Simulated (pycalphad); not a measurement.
CALPHAD calculation (pycalphad, COST 507 light-alloy database (1999)), 1 atm. These are 1990s assessments: newer ones move some temperatures and phases. Diffusion is slow at the low end, where real alloys seldom reach equilibrium.

### Question
Which phases does Cr-84 at.% Mn hold at 1292 K, with what compositions and amounts?

### Answer
HIGH_SIGMA with 81.7 at.% Mn and β-Mn with 91.3 at.% Mn. The lever rule gives (84 − 81.7)/(91.3 − 81.7) = 0.24 of β-Mn and 0.76 of HIGH_SIGMA.

### Question
Which phases does Cr-90 at.% Mn hold at 532 K, with what compositions and amounts?

### Answer
SIGMA with 76.3 at.% Mn and α-Mn with 93.4 at.% Mn. The lever rule gives (90 − 76.3)/(93.4 − 76.3) = 0.80 of α-Mn and 0.20 of SIGMA.

### Question
Which phases does Cr-71 at.% Mn hold at 1387 K, with what compositions and amounts?

### Answer
bcc with 69.0 at.% Mn and HIGH_SIGMA with 75.5 at.% Mn. The lever rule gives (71 − 69.0)/(75.5 − 69.0) = 0.31 of HIGH_SIGMA and 0.69 of bcc.

### Question
Which phases does Cr-54 at.% Mn hold at 975 K, with what compositions and amounts?

### Answer
bcc with 34.9 at.% Mn and CR3MN5 with 62.5 at.% Mn. The lever rule gives (54 − 34.9)/(62.5 − 34.9) = 0.69 of CR3MN5 and 0.31 of bcc.

Database names, with the compositions (at.%) that they take in these runs: HIGH_SIGMA: Mn 75-82 Cr 18-25; SIGMA: Mn 71-81 Cr 19-29; CR3MN5: Mn 62 Cr 38.
